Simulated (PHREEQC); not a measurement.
PHREEQC input (ion-association model, phreeqc.dat):

```
SOLUTION 1
  temp 25
  units mmol/kgw
  pH 7 charge
  Cl 1.18
  Cd 0.59
END
```

Output (species under 1e-12 mol/kgw left out):

```
Initial solution 1.

-----------------------------Solution composition------------------------------

	Elements           Molality       Moles

	Cd                5.900e-04   5.900e-04
	Cl                1.180e-03   1.180e-03

----------------------------Description of solution----------------------------

                                       pH  =   6.589      Charge balance
                                       pe  =   4.000
    Specific Conductance (µS/cm,  25°C)  = 138
                        Density (g/cm³)  =   0.99714
                               Volume (L)  =   1.00298
                        Activity of water  =   1.000
                 Ionic strength (mol/kgw)  =   1.672e-03
                       Mass of water (kg)  =   1.000e+00
                 Total alkalinity (eq/kg)  =   1.247e-17
                       Temperature (°C)  =  25.00
                  Electrical balance (eq)  =   5.003e-15
 Percent error, 100*(Cat-|An|)/(Cat+|An|)  =   0.00
                               Iterations  =   4
                                  Total H  = 1.110124e+02
                                  Total O  = 5.550622e+01

----------------------------Distribution of species----------------------------

                                               Log       Log       Log    mole V
   Species          Molality    Activity  Molality  Activity     Gamma  cm³/mol

   H+              2.687e-07   2.575e-07    -6.571    -6.589    -0.019      0.00
   OH-             4.116e-08   3.931e-08    -7.386    -7.405    -0.020     -4.10
   H2O             5.551e+01   1.000e+00     1.744    -0.000     0.000     18.07
Cd            5.900e-04
   Cd+2            5.409e-04   4.508e-04    -3.267    -3.346    -0.079    -18.72
   CdCl+           4.868e-05   4.651e-05    -4.313    -4.332    -0.020      5.84
   CdCl2           2.094e-07   2.094e-07    -6.679    -6.679     0.000     23.14
   CdOH+           1.524e-07   1.456e-07    -6.817    -6.837    -0.020     (0)
   CdOHCl          7.459e-08   7.462e-08    -7.127    -7.127     0.000     (0)
   Cd2OH+3         4.845e-10   3.216e-10    -9.315    -9.493    -0.178     (0)
   CdCl3-          1.494e-10   1.428e-10    -9.826    -9.845    -0.020     69.33
   Cd(OH)2         3.037e-11   3.038e-11   -10.518   -10.517     0.000     (0)
Cl            1.180e-03
   Cl-             1.131e-03   1.080e-03    -2.947    -2.966    -0.020     18.08
   CdCl+           4.868e-05   4.651e-05    -4.313    -4.332    -0.020      5.84
   CdCl2           2.094e-07   2.094e-07    -6.679    -6.679     0.000     23.14
   CdOHCl          7.459e-08   7.462e-08    -7.127    -7.127     0.000     (0)
   CdCl3-          1.494e-10   1.428e-10    -9.826    -9.845    -0.020     69.33

------------------------------Saturation indices-------------------------------

  Phase               SI** log IAP   log K(298 K,   1 atm)

  Cd(OH)2          -3.82      9.83   13.65  Cd(OH)2
  H2(g)           -21.23    -24.33   -3.10  H2
  H2O(g)           -1.50     -0.00    1.50  H2O
  O2(g)           -40.83    -43.72   -2.89  O2

**For a gas, SI = log10(fugacity). Fugacity = pressure * phi / 1 atm.
  For ideal gases, phi = 1.
```

Precipitation was switched off in this run. Rows of some solids may be left out of the saturation table. The pe isn't typed and stays at its default of 4, so the indices of metals, sulfur and redox gases mean little. The printed conductance leaves out ions that have no diffusion coefficient in the database.
